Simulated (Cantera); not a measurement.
A perfectly stirred reactor is fed with C2H6 : O2 : N2 = 1 : 8.33 : 32.5 (molar parts), equivalence ratio 0.42, at 1100000 Pa; it is adiabatic with a 673 K inlet, and is followed from long to short residence time, starting on the burning branch (τ in s: 0.25, 0.065, 0.017, 0.0043, 0.0011, 0.00029, 7.4e-05, 1.9e-05, 4.9e-06).

Model: GRI-Mech 3.0 (53 species, 325 reactions), integrated in Cantera.

Q: What does this change do: pressure from 1100000 Pa to 100000 Pa?

A: 
| quantity | before | after |
|---|---|---|
| blow-out, bracketed by the residence times tried | burning at 1.10 ms, out at 0.290 ms | burning at 1.10 ms, out at 0.290 ms |
| x(C2H6) at τ = 0.250 s | 4.96e-7 | 1.07e-6 |
| x(O2) at τ = 0.250 s | 0.114 | 0.114 |
| x(H2) at τ = 0.250 s | 1.81e-6 | 2.54e-5 |
| x(HCO) at τ = 0.250 s | 3.43e-10 | 3.63e-9 |
| x(NO) at τ = 0.250 s | 3.42e-6 | 7.84e-6 |
| x(C2H6) at τ = 1.10 ms | 3.44e-5 | 4.36e-5 |
| x(O2) at τ = 1.10 ms | 0.116 | 0.116 |
| x(H2) at τ = 1.10 ms | 7.73e-5 | 0.000656 |
| x(HCO) at τ = 1.10 ms | 8.82e-8 | 9.96e-7 |
| x(NO) at τ = 1.10 ms | 1.34e-6 | 1.61e-6 |

Q: What does this change do: inlet temperature 673 to 300 K?

A: 
```json
[
 {"quantity": "blow-out, bracketed by the residence times tried", "before": "burning at 1.10 ms, out at 0.290 ms", "after": "burning at 65.0 ms, out at 17.0 ms"},
 {"quantity": "x(C2H6) at τ = 0.250 s", "before": "4.96e-7", "after": "1.59e-5"},
 {"quantity": "x(O2) at τ = 0.250 s", "before": "0.114", "after": "0.115"},
 {"quantity": "x(H2) at τ = 0.250 s", "before": "1.81e-6", "after": "6.64e-6"},
 {"quantity": "x(HCO) at τ = 0.250 s", "before": "3.43e-10", "after": "5.07e-10"},
 {"quantity": "x(NO) at τ = 0.250 s", "before": "3.42e-6", "after": "3.17e-8"},
 {"quantity": "x(C2H6) at τ = 1.10 ms", "before": "3.44e-5", "after": "0.0239"},
 {"quantity": "x(O2) at τ = 1.10 ms", "before": "0.116", "after": "0.199"},
 {"quantity": "x(H2) at τ = 1.10 ms", "before": "7.73e-5", "after": "<1e-12"},
 {"quantity": "x(HCO) at τ = 1.10 ms", "before": "8.82e-8", "after": "<1e-12"},
 {"quantity": "x(NO) at τ = 1.10 ms", "before": "1.34e-6", "after": "<1e-12"}
]
```
